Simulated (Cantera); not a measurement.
A closed system holds: 1 mol SiC, 2.1 mol CO₂, 36 mol N₂, at 1248 K and 3.80e-5 bar.

Method: chemical equilibrium by Gibbs-energy minimisation in Cantera with the NASA 1993 tables (ideal gas, pure condensed phases). Candidate condensed phases: C, Si, SiC, SiO₂, Si₂N₂O, Si₃N₄; 34 gas species. N₂ is the only nitrogen source here; it is nearly inert below about 1500 K, so the nitride shown seldom forms there in practice. Mutual solubility and eutectic melting of coexisting phases are not modelled. The tables hold silica as quartz up to 1696 K and as liquid above; real silica turns to tridymite and cristobalite and melts near 1996 K. Rates play no part.

Base state: N₂ 0.920, CO 0.0798, SiO 0.000513 (mole fractions); condensed: SiO₂(β-quartz) + Si₂N₂O(s).

**Question.** What changes in the equilibrium state with this change: temperature from 1248 K to 1848.15 K?

**Answer.** 
| species | before | after |
|---|---|---|
| N₂ | 0.920 | 0.898 |
| CO | 0.0798 | 0.0749 |
| SiO | 0.000513 | 0.0249 |
| O | <1e-9 | 5.36e-5 |
| NO | <1e-9 | 1.98e-5 |
| CO₂ | 6.74e-7 | 0.00241 |
| SiO₂(β-quartz), mol | 0.393 | 0 |
| Si₂N₂O(s), mol | 0.293 | 0 |
